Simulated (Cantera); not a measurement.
Cantera with NASA thermochemical tables; ideal gases at 1 bar, condensed phases pure. Values are per mole of reaction as written; species without (g) are pure solids or liquids, kept so even where they would boil at 1 bar.

N₂(g) + MgO = N₂O(g) + Mg(g)

| T (K) | ΔH° (kJ) | ΔS° (J/K) | ΔG° (kJ) | log10 K |
|---|---|---|---|---|
| 1075 | 823.7 | 139.8 | 673.4 | -32.72 |
| 1100 | 823.5 | 139.6 | 669.9 | -31.81 |
| 1125 | 823.3 | 139.4 | 666.5 | -30.94 |
| 1150 | [?] | [?] | [?] | [?] |
| 1175 | 822.9 | 139.1 | 659.5 | -29.32 |
| 1200 | 822.7 | 138.9 | 656.0 | -28.55 |
| 1225 | 822.5 | 138.7 | 652.5 | -27.82 |
| 1250 | 822.3 | 138.6 | 649.1 | -27.12 |
| 1275 | 822.1 | 138.4 | 645.6 | -26.45 |
| 1300 | [?] | [?] | [?] | [?] |

Some entries are withheld; supply them.


- 1150, ΔH° (kJ): 823.1
- 1150, ΔS° (J/K): 139.2
- 1150, ΔG° (kJ): 663.0
- 1150, log10 K: -30.11
- 1300, ΔH° (kJ): 821.9
- 1300, ΔS° (J/K): 138.2
- 1300, ΔG° (kJ): 642.2
- 1300, log10 K: -25.80
